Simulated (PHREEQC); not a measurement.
PHREEQC input (ion-association model, phreeqc.dat):

```
SOLUTION 1
  temp 25
  pressure 50
  units mmol/kgw
  pH 7 charge
  S(6) 11.2
  Zn 6.8
  K 4.4
  Sr 0.87
END
```

Output:

```
Initial solution 1.

-----------------------------Solution composition------------------------------

	Elements           Molality       Moles

	K                 4.400e-03   4.400e-03
	S(6)              1.120e-02   1.120e-02
	Sr                8.700e-04   8.700e-04
	Zn                6.800e-03   6.800e-03

----------------------------Description of solution----------------------------

                                       pH  =   2.775      Charge balance
                                       pe  =   4.000
    Specific Conductance (µS/cm,  25°C)  = 2348
                        Density (g/cm³)  =   1.00090
                               Volume (L)  =   1.00087
                        Activity of water  =   1.000
                 Ionic strength (mol/kgw)  =   2.937e-02
                       Mass of water (kg)  =   1.000e+00
                 Total alkalinity (eq/kg)  =  -2.660e-03
                       Temperature (°C)  =  25.00
                           Pressure (atm)  = 50.00
                  Electrical balance (eq)  =  -4.302e-13
 Percent error, 100*(Cat-|An|)/(Cat+|An|)  =  -0.00
                               Iterations  =   7
                                  Total H  = 1.110151e+02
                                  Total O  = 5.555102e+01

----------------------------Distribution of species----------------------------

                                               Log       Log       Log    mole V
   Species          Molality    Activity  Molality  Activity     Gamma  cm³/mol

   H+              1.918e-03   1.679e-03    -2.717    -2.775    -0.058      0.00
   OH-             7.446e-12   6.296e-12   -11.128   -11.201    -0.073     -3.77
   H2O             5.551e+01   9.996e-01     1.744    -0.000     0.000     18.03
H(0)          3.742e-17
   H2              1.871e-17   1.884e-17   -16.728   -16.725     0.003     28.58
K             4.400e-03
   K+              4.281e-03   3.624e-03    -2.368    -2.441    -0.072      9.29
   KSO4-           1.186e-04   1.017e-04    -3.926    -3.993    -0.067     34.14
O(0)          0.000e+00
   O2              0.000e+00   0.000e+00   -58.978   -58.975     0.003     30.33
S(6)          1.120e-02
   SO4-2           7.644e-03   4.073e-03    -2.117    -2.390    -0.273     14.81
   ZnSO4           2.144e-03   2.159e-03    -2.669    -2.666     0.003     21.71
   HSO4-           7.421e-04   6.317e-04    -3.130    -3.199    -0.070     40.30
   SrSO4           2.512e-04   2.529e-04    -3.600    -3.597     0.003     24.38
   Zn(SO4)2-2      1.502e-04   7.884e-05    -3.823    -4.103    -0.280    -12.41
   KSO4-           1.186e-04   1.017e-04    -3.926    -3.993    -0.067     34.14
Sr            8.700e-04
   Sr+2            6.188e-04   3.358e-04    -3.208    -3.474    -0.266    -16.98
   SrSO4           2.512e-04   2.529e-04    -3.600    -3.597     0.003     24.38
   SrOH+           1.202e-14   1.028e-14   -13.920   -13.988    -0.068     (0)
Zn            6.800e-03
   Zn+2            4.506e-03   2.408e-03    -2.346    -2.618    -0.272    -24.52
   ZnSO4           2.144e-03   2.159e-03    -2.669    -2.666     0.003     21.71
   Zn(SO4)2-2      1.502e-04   7.884e-05    -3.823    -4.103    -0.280    -12.41
   ZnOH+           1.823e-09   1.552e-09    -8.739    -8.809    -0.070     (0)
   Zn(OH)2         1.093e-14   1.100e-14   -13.962   -13.959     0.003     (0)
   Zn(OH)3-        2.523e-23   2.148e-23   -22.598   -22.668    -0.070     (0)
   Zn(OH)4-2       4.003e-33   2.101e-33   -32.398   -32.677    -0.280     (0)

------------------------------Saturation indices-------------------------------

  Phase               SI** log IAP   log K(298 K,  50 atm)

  Celestite         0.75     -5.86   -6.62  SrSO4
  H2(g)           -13.60    -16.72   -3.13  H2
  H2O(g)           -1.49     -0.00    1.49  H2O
  O2(g)           -56.06    -58.98   -2.92  O2
  Zn(OH)2(e)       -8.56      2.93   11.49  Zn(OH)2

**For a gas, SI = log10(fugacity). Fugacity = pressure * phi / 1 atm.
  For ideal gases, phi = 1.
```

Precipitation was switched off in this run. The solution is supersaturated, for example in Celestite, so a real one may precipitate; this is no full list. Species that the database lacks are ignored. Under pressure, the constants of complexes without a molar volume in the database are unreliable. Rows of some solids may be left out of the saturation table. The pe isn't typed and stays at its default of 4, so the indices of metals, sulfur and redox gases mean little. Solids without a molar volume get a wrong pressure term in the table.
